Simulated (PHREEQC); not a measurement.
PHREEQC input (ion-association model, wateq4f.dat):

```
SOLUTION 1
  temp 20
  units mol/kgw
  pH 7 charge
  Cl 0.440048
  Cu(2) 0.22
  B 0.12
  F 0.48
  K 4.8e-05
END
```

Output (species under 1e-08 mol/kgw left out):

```
Initial solution 1.

-----------------------------Solution composition------------------------------

	Elements           Molality       Moles

	B                 1.200e-01   1.200e-01
	Cl                4.400e-01   4.400e-01
	Cu(2)             2.200e-01   2.200e-01
	F                 4.800e-01   4.800e-01
	K                 4.800e-05   4.800e-05

----------------------------Description of solution----------------------------

                                       pH  =   1.051      Charge balance
                                       pe  =   4.000
                        Activity of water  =   0.985
                 Ionic strength (mol/kgw)  =   7.009e-01
                       Mass of water (kg)  =   1.000e+00
                 Total alkalinity (eq/kg)  =  -4.800e-01
                       Temperature (°C)  =  20.00
                  Electrical balance (eq)  =  -5.851e-10
 Percent error, 100*(Cat-|An|)/(Cat+|An|)  =  -0.00
                               Iterations  =  11
                                  Total H  = 1.111533e+02
                                  Total O  = 5.551667e+01

----------------------------Distribution of species----------------------------

                                               Log       Log       Log    mole V
   Species          Molality    Activity  Molality  Activity     Gamma  cm³/mol

   H+              1.179e-01   8.901e-02    -0.929    -1.051    -0.122      0.00
   H2O             5.551e+01   9.852e-01     1.744    -0.006     0.000     18.05
B             1.200e-01
   BF4-            1.146e-01   6.427e-02    -0.941    -1.192    -0.251     (0)
   BF3OH-          2.778e-03   1.558e-03    -2.556    -2.807    -0.251     (0)
   H3BO3           2.404e-03   2.825e-03    -2.619    -2.549     0.070     (0)
   BF2(OH)2-       2.296e-04   1.288e-04    -3.639    -3.890    -0.251     (0)
   BF(OH)3-        2.116e-07   1.187e-07    -6.674    -6.926    -0.251     (0)
Cl            4.400e-01
   Cl-             4.004e-01   2.495e-01    -0.397    -0.603    -0.205     (0)
   CuCl+           3.486e-02   2.190e-02    -1.458    -1.660    -0.202     (0)
   CuCl2           2.364e-03   2.778e-03    -2.626    -2.556     0.070     (0)
   CuCl3-          3.577e-06   2.247e-06    -5.447    -5.648    -0.202     (0)
   CuCl4-2         1.293e-08   2.498e-09    -7.888    -8.602    -0.714     (0)
Cu(2)         2.200e-01
   Cu+2            1.827e-01   4.184e-02    -0.738    -1.378    -0.640     (0)
   CuCl+           3.486e-02   2.190e-02    -1.458    -1.660    -0.202     (0)
   CuCl2           2.364e-03   2.778e-03    -2.626    -2.556     0.070     (0)
   CuF+            1.076e-04   8.088e-05    -3.968    -4.092    -0.124     (0)
   CuCl3-          3.577e-06   2.247e-06    -5.447    -5.648    -0.202     (0)
   CuCl4-2         1.293e-08   2.498e-09    -7.888    -8.602    -0.714     (0)
F             4.800e-01
   BF4-            1.146e-01   6.427e-02    -0.941    -1.192    -0.251     (0)
   HF              1.157e-02   1.359e-02    -1.937    -1.867     0.070     (0)
   BF3OH-          2.778e-03   1.558e-03    -2.556    -2.807    -0.251     (0)
   H2F2            4.896e-04   5.754e-04    -3.310    -3.240     0.070     (0)
   BF2(OH)2-       2.296e-04   1.288e-04    -3.639    -3.890    -0.251     (0)
   F-              1.830e-04   1.113e-04    -3.737    -3.953    -0.216     (0)
   CuF+            1.076e-04   8.088e-05    -3.968    -4.092    -0.124     (0)
   HF2-            9.154e-06   5.567e-06    -5.038    -5.254    -0.216     (0)
   BF(OH)3-        2.116e-07   1.187e-07    -6.674    -6.926    -0.251     (0)
K             4.800e-05
   K+              4.800e-05   2.991e-05    -4.319    -4.524    -0.205     (0)

------------------------------Saturation indices-------------------------------

  Phase               SI** log IAP   log K(293 K,   1 atm)

  Atacamite        -7.80     -0.23    7.57  Cu2(OH)3Cl
  Cu(OH)2          -8.12      0.71    8.83  Cu(OH)2
  CuF2             -8.83     -9.29   -0.45  CuF2
  CuF2:2H2O        -4.79     -9.30   -4.50  CuF2:2H2O
  H2(g)           -10.10    -13.23   -3.13  H2
  H2O(g)           -1.65     -0.01    1.64  H2O
  Melanothallite   -6.47     -2.58    3.88  CuCl2
  O2(g)           -64.72    -67.58   -2.85  O2
  Tenorite         -7.09      0.72    7.81  CuO

**For a gas, SI = log10(fugacity). Fugacity = pressure * phi / 1 atm.
  For ideal gases, phi = 1.
```

This is a speciation only: nothing precipitates in the calculation. Ionic strength above about 0.7 mol/kgw puts this run outside the model's range. Complexes and solids missing from the database can't appear. Real BF4- forms and hydrolyses slowly; the run takes it at equilibrium. Rows of some solids may be left out of the saturation table. The pe isn't typed and stays at its default of 4, so the indices of metals, sulfur and redox gases mean little.
